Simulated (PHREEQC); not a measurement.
A made-up water analysis in mg/kgw, 20 °C, pH 8.73, pe 2.9:

| constituent | mg/kgw |
|---|---|
| Na | 10.4 |
| K | 0.0822 |
| Ca | 21.4 |
| Mg | 10.8 |
| Cl | 26.3 |
| S(6) as SO4 | 40.5 |
| Alkalinity as HCO3 | 49.8 |
| Ba | 2.75 |
| Si as SiO2 | 0.419 |

Valence states are taken as typed.

Computed with PHREEQC (ion-association model, wateq4f.dat).

Give the saturation index SI = log(IAP/K) of SiO2(a) (SiO2), Brucite (Mg(OH)2), Chalcedony (SiO2), before anything precipitates. Which could form?

SiO2(a) -2.43; Brucite -3.21; Chalcedony -1.58. All of them are undersaturated. (pH 8.73.)

A positive SI says that a solid can form, not how fast.
